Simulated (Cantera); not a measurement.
An adiabatic, constant-volume homogeneous reactor starts with C₂H₄ : O₂ : N₂ = 1 : 2 : 7.52 (molar parts), equivalence ratio 1.5, at 1700 K and 1.00 atm.

Cantera simulation using GRI-Mech 3.0 (53 species, 325 reactions); the numbers are that mechanism's predictions, not measurements. GRI-Mech 3.0 was tuned for natural gas; its chemistry of ethylene as a main component is partial and can be far from experiment. Above 3000 K some thermodynamic fits are extrapolated.

Q: Predict: time of steepest temperature rise; temperature at 0.200 s; equilibrium temperature; x(O₂) at 0.200 s; x(NO₂) at 0.200 s; x(HCN) at 0.200 s; x(N₂O) at 0.200 s.

A: 
| Quantity | Result |
|---|---|
| time of steepest temperature rise | 14.5 µs |
| temperature at 0.200 s | 3120 K |
| equilibrium temperature | 3120 K |
| x(O₂) at 0.200 s | 0.00580 (gas-phase equilibrium 0.00580) |
| x(NO₂) at 0.200 s | 1.05e-6 (gas-phase equilibrium 1.05e-6) |
| x(HCN) at 0.200 s | 6.38e-8 (gas-phase equilibrium 6.38e-8) |
| x(N₂O) at 0.200 s | 5.99e-7 (gas-phase equilibrium 5.99e-7) |
